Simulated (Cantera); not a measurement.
A perfectly stirred reactor is fed with C₂H₆ : O₂ : N₂ = 0.01 : 0.02 : 1 (molar parts), at 750 Torr; it is held at 1223 K, and followed from long to short residence time.

Model: GRI-Mech 3.0 (53 species, 325 reactions), integrated in Cantera. The temperature is held fixed by assumption; the heat of reaction is taken as removed at once.

x: mole fraction; the columns are a selection and need not sum to one.

```
τ (s)     x C₂H₆      x O₂     x NO   x CH₂CO     x HCO    x HO₂      x C₂H₄
------  --------  --------  -------  --------  --------  -------  ----------
4.5      2.78e-5  0.000407  2.18e-9   1.45e-5  9.35e-10  1.14e-7  (withheld)
1.9      4.39e-5  0.000625  3.55e-9   1.97e-5   2.11e-9  1.97e-7  (withheld)
0.77     7.26e-5  0.000999  5.50e-9   2.76e-5   5.11e-9  3.58e-7  (withheld)
0.32    0.000122   0.00161  7.43e-9   4.02e-5   1.23e-8  6.69e-7  (withheld)
0.13    0.000214   0.00265  8.34e-9   6.37e-5   2.94e-8  1.35e-6  (withheld)
0.054   0.000380   0.00425  7.39e-9  0.000105   6.50e-8  2.80e-6  (withheld)
0.022   0.000698   0.00657  5.21e-9  0.000176   1.33e-7  5.93e-6  (withheld)
0.0091   0.00129   0.00946  2.99e-9  0.000270   2.35e-7  1.20e-5  (withheld)
0.0037   0.00244    0.0129  1.23e-9  0.000331   3.37e-7  2.30e-5  (withheld)
```

### Question
Complete the blanks.

### Answer

- 4.5, x C₂H₄: 0.000221
- 1.9, x C₂H₄: 0.000289
- 0.77, x C₂H₄: 0.000393
- 0.32, x C₂H₄: 0.000544
- 0.13, x C₂H₄: 0.000780
- 0.054, x C₂H₄: 0.00115
- 0.022, x C₂H₄: 0.00174
- 0.0091, x C₂H₄: 0.00254
- 0.0037, x C₂H₄: 0.00335
